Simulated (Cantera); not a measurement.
Feed: 1 mol SiC, 0.25 mol N2O, 3.2 mol H2.

Cantera equilibrium calculation (NASA polynomials, part measured and part estimated; ideal gas, pure solids and liquids). Candidate condensed phases: C, C6H6, C7H8, C8H18, H2O, Si, SiC, SiO2, Si2N2O, Si3N4; 151 gas species. Mutual solubility and eutectic melting of coexisting phases are not modelled. The numbers say what is thermodynamically allowed, not how fast it happens.

Question: What condenses at these points (T in K, P in Pa): (1875, 28000); (1850, 170000); (1925, 170000); (1975, 130); (1800, 22); (1850, 1000000); (2000, 3.6); (1850, 0.10)?

Answer: 
```
T (K)  P in Pa  condensed phases  Si condensed (%)
-----  -------  ----------------  ----------------
1875     28000      SiC + Si2N2O              92.4
1850    170000      SiC + Si2N2O              99.5
1925    170000      SiC + Si2N2O              98.1
1975       130               SiC              85.1
1800        22               SiC              86.6
1850   1000000  C + SiC + Si2N2O              99.9
2000       3.6           C + SiC              67.0
1850      0.10                 C               0.0
```
